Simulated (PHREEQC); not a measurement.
Part of a PHREEQC output (Pitzer model, pitzer.dat) (species under 1e-09 mol/kgw left out):

```
Initial solution 1.

-----------------------------Solution composition------------------------------

	Elements           Molality       Moles

	Cl                6.100e-01   6.100e-01
	Mg                9.300e-02   9.300e-02
	S(6)              9.300e-02   9.300e-02

----------------------------Description of solution----------------------------

                                       pH  =   0.379      Charge balance
                                       pe  =   4.000
    Specific Conductance (µS/cm,  87°C)  = 412194
                        Density (g/cm³)  =   0.98732
                               Volume (L)  =   1.04671
                        Activity of water  =   0.978
                 Ionic strength (mol/kgw)  =   8.109e-01
                       Mass of water (kg)  =   1.000e+00
                 Total alkalinity (eq/kg)  =  -6.100e-01
                       Temperature (°C)  =  87.00
                  Electrical balance (eq)  =   6.425e-11
 Percent error, 100*(Cat-|An|)/(Cat+|An|)  =   0.00
                               Iterations  =  20
                         Gamma iterations  =   4
                      Osmotic coefficient  =   0.95228
                         Density of water  =   0.96730
                                  Total H  = 1.116224e+02
                                  Total O  = 5.587822e+01

----------------------------Distribution of species----------------------------

                                                    MacInnes  MacInnes
                                MacInnes       Log       Log       Log    mole V
   Species          Molality    Activity  Molality  Activity     Gamma  cm³/mol

   H+              5.245e-01   4.182e-01    -0.280    -0.379    -0.098      0.00
   H2O             5.551e+01   9.776e-01     1.744    -0.010     0.000     18.63
Cl            6.100e-01
   Cl-             6.100e-01   3.653e-01    -0.215    -0.437    -0.223     18.36
Mg            9.300e-02
   Mg+2            9.300e-02   2.194e-02    -1.032    -1.659    -0.627    -22.18
S(6)          9.300e-02
   HSO4-           8.554e-02   5.911e-02    -1.068    -1.228    -0.161     42.49
   SO4-2           7.461e-03   2.269e-04    -2.127    -3.644    -1.517     17.98

------------------------------Saturation indices-------------------------------

  Phase               SI** log IAP   log K(360 K,   1 atm)

  Bischofite       -6.43     -2.59    3.84  MgCl2:6H2O
  Brucite         -15.57    -25.84  -10.27  Mg(OH)2
  Epsomite         -3.82     -5.37   -1.55  MgSO4:7H2O
  H2O(g)           -0.22     -0.01    0.21  H2O
  Hexahydrite      -3.62     -5.36   -1.74  MgSO4:6H2O
  Kieserite        -3.62     -5.31   -1.69  MgSO4:H2O
  Leonhardite      -4.46     -5.34   -0.89  MgSO4:4H2O
  MgCl2_2H2O      -12.84     -2.55   10.28  MgCl2:2H2O
  MgCl2_4H2O       -8.30     -2.57    5.73  MgCl2:4H2O
  Pentahydrite     -4.07     -5.35   -1.28  MgSO4:5H2O

**For a gas, SI = log10(fugacity). Fugacity = pressure * phi / 1 atm.
  For ideal gases, phi = 1.
```

Problem. What share of the S does its main species hold, and what mean charge does dissolved S carry?

Solution. HSO4- holds 92 % of the S; over all its species the charge per S is -1.08.

This is a speciation only: nothing precipitates in the calculation. Constants without temperature data keep their 25 °C values here. Rows of some solids may be left out of the saturation table. The pe isn't typed and stays at its default of 4, so the indices of metals, sulfur and redox gases mean little. Solids whose constants lack an enthalpy keep their 25 °C log K in the table.
